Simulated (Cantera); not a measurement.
What does this Cantera script print?

```python
import numpy as np
import cantera as ct

gas = ct.Solution("gri30.yaml")
gas.TPX = 1600, 120000, {'C2H6': 0.014, 'O2': 0.005, 'N2': 1}
reactor = ct.IdealGasConstPressureReactor(gas, energy="off", clone=False)
net = ct.ReactorNet([reactor])
net.rtol, net.atol = 1e-08, 1e-18
show = ['C2H6', 'O2', 'HO2', 'CO2', 'NO']
times = np.geomspace(9e-05, 2, 11)

steps = ct.SolutionArray(gas, extra=["t"])
rows = []
print(f"{'t/s':>10s}{'T/K':>9s}{'P/Pa':>11s}" + "".join(f"{s:>11s}" for s in show))
for t in times:
    while net.time < t:
        t_next = net.step()
        steps.append(gas.state, t=t_next)
    rows.append([np.interp(t, steps.t, y) for y in (steps.T, steps.P, *steps(*show).X.T)])
    print(f"{t:10.3e}{rows[-1][0]:9.1f}{rows[-1][1]:11.4g}" + "".join(f"{x:11.3e}" for x in rows[-1][2:]))
rate = np.gradient(steps.T, steps.t)
print("integrator steps:", len(steps.t))
if steps.T.max() > steps.T[0] + 200:
    print(f"time of steepest temperature rise: {steps.t[rate.argmax()]:.4e} s")
gas.TPX = 1600, 120000, {'C2H6': 0.014, 'O2': 0.005, 'N2': 1}
gas.equilibrate("TP")
print(f"equilibrium (TP): T = {gas.T:.1f} K  " + "  ".join(f"{s} {gas[s].X[0]:.3e}" for s in show))
```

Output:

```
       t/s      T/K       P/Pa       C2H6         O2        HO2        CO2         NO
 9.000e-05   1600.0    1.2e+05  5.040e-03  4.278e-03  2.795e-06  3.358e-05  1.740e-08
 2.449e-04   1600.0    1.2e+05  5.321e-04  2.917e-03  1.656e-06  1.008e-04  6.553e-08
 6.662e-04   1600.0    1.2e+05  5.090e-05  1.519e-03  3.835e-07  1.787e-04  1.231e-07
 1.813e-03   1600.0    1.2e+05  1.967e-05  7.060e-04  1.092e-07  2.192e-04  1.285e-07
 4.931e-03   1600.0    1.2e+05  7.155e-06  2.728e-04  3.382e-08  2.370e-04  1.139e-07
 1.342e-02   1600.0    1.2e+05  2.355e-06  8.061e-05  8.323e-09  2.454e-04  9.896e-08
 3.650e-02   1600.0    1.2e+05  1.060e-06  1.274e-05  1.163e-09  2.520e-04  8.632e-08
 9.931e-02   1600.0    1.2e+05  7.609e-07  2.300e-07  2.084e-11  2.614e-04  6.913e-08
 2.702e-01   1600.0    1.2e+05  5.239e-07  4.500e-12  5.461e-16  2.748e-04  4.123e-08
 7.351e-01   1600.0    1.2e+05  2.706e-07  1.715e-13  1.271e-16  2.764e-04  1.463e-08
 2.000e+00   1600.0    1.2e+05  1.262e-07  1.180e-13  9.188e-17  2.480e-04  6.918e-09
integrator steps: 1683
equilibrium (TP): T = 1600.0 K  C2H6 5.675e-10  O2 3.589e-24  HO2 1.039e-27  CO2 9.837e-10  NO 8.794e-15
```

Cantera simulation using GRI-Mech 3.0 (53 species, 325 reactions); the numbers are that mechanism's predictions, not measurements. GRI-Mech 3.0 stops at C3 and has no aromatics, soot or wall deposition, so with more carbon than oxygen in the feed, carbon stays in small species such as C2H2 where larger ones or solid carbon would form.
